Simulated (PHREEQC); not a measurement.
Part of a PHREEQC output (ion-association model, wateq4f.dat) (species under 1e-09 mol/kgw left out):

```
Initial solution 1.

-----------------------------Solution composition------------------------------

	Elements           Molality       Moles

	As(5)             5.800e-05   5.800e-05
	Cl                6.700e-03   6.700e-03
	Mn(2)             7.000e-02   7.000e-02
	S(6)              7.000e-02   7.000e-02

----------------------------Description of solution----------------------------

                                       pH  =   2.568      Charge balance
                                       pe  =   4.000
                        Activity of water  =   0.998
                 Ionic strength (mol/kgw)  =   1.786e-01
                       Mass of water (kg)  =   1.000e+00
                 Total alkalinity (eq/kg)  =  -6.758e-03
                       Temperature (°C)  =  10.00
                  Electrical balance (eq)  =  -5.727e-14
 Percent error, 100*(Cat-|An|)/(Cat+|An|)  =  -0.00
                               Iterations  =   9
                                  Total H  = 1.110193e+02
                                  Total O  = 5.578645e+01

----------------------------Distribution of species----------------------------

                                               Log       Log       Log    mole V
   Species          Molality    Activity  Molality  Activity     Gamma  cm³/mol

   H+              3.360e-03   2.706e-03    -2.474    -2.568    -0.094      0.00
   H2O             5.551e+01   9.979e-01     1.744    -0.001     0.000     18.02
As(5)         5.800e-05
   H2AsO4-         4.338e-05   3.281e-05    -4.363    -4.484    -0.121     (0)
   H3AsO4          1.462e-05   1.524e-05    -4.835    -4.817     0.018     (0)
   HAsO4-2         2.391e-09   7.830e-10    -8.621    -9.106    -0.485     (0)
Cl            6.700e-03
   Cl-             6.316e-03   4.584e-03    -2.200    -2.339    -0.139     (0)
   MnCl+           3.829e-04   2.874e-04    -3.417    -3.542    -0.125     (0)
   MnCl2           5.519e-07   5.750e-07    -6.258    -6.240     0.018     (0)
Mn(2)         7.000e-02
   Mn+2            4.445e-02   1.539e-02    -1.352    -1.813    -0.461     (0)
   MnSO4           2.516e-02   2.622e-02    -1.599    -1.581     0.018     (0)
   MnCl+           3.829e-04   2.874e-04    -3.417    -3.542    -0.125     (0)
   MnCl2           5.519e-07   5.750e-07    -6.258    -6.240     0.018     (0)
S(6)          7.000e-02
   SO4-2           4.145e-02   1.295e-02    -1.382    -1.888    -0.505     (0)
   MnSO4           2.516e-02   2.622e-02    -1.599    -1.581     0.018     (0)
   HSO4-           3.384e-03   2.509e-03    -2.471    -2.600    -0.130     (0)

------------------------------Saturation indices-------------------------------

  Phase               SI** log IAP   log K(283 K,   1 atm)

  As2O5(cr)       -18.15     -9.63    8.52  As2O5
  Birnessite      -27.15     16.46   43.60  MnO2
  H2(g)           -13.14    -16.22   -3.08  H2
  H2O(g)           -1.92     -0.00    1.92  H2O
  Hausmannite     -41.84     23.10   64.94  Mn3O4
  Manganite       -15.45      9.89   25.34  MnOOH
  Mn3(AsO4)2:8H2O -13.45    -42.16  -28.71  Mn3(AsO4)2:8H2O
  MnCl2:4H2O       -8.53     -6.49    2.04  MnCl2:4H2O
  MnSO4            -6.97     -3.70    3.27  MnSO4
  Nsutite         -26.11     16.46   42.56  MnO2
  O2(g)           -62.28    -65.05   -2.77  O2
  Pyrochroite     -11.88      3.32   15.20  Mn(OH)2
  Pyrolusite      -27.45     16.46   43.91  MnO2

**For a gas, SI = log10(fugacity). Fugacity = pressure * phi / 1 atm.
  For ideal gases, phi = 1.
```

Task: What share of the As does its main species hold, and what mean charge does dissolved As carry?

Result: H2AsO4- holds 75 % of the As; over all its species the charge per As is -0.75.

This is a speciation only: nothing precipitates in the calculation. At this temperature some constants are extrapolated from 25 °C, and those without enthalpy data are left unchanged. The database has no arsenate complexes of Mn. Rows of some solids may be left out of the saturation table. The pe isn't typed and stays at its default of 4, so the indices of metals, sulfur and redox gases mean little. Solids whose constants lack an enthalpy keep their 25 °C log K in the table.
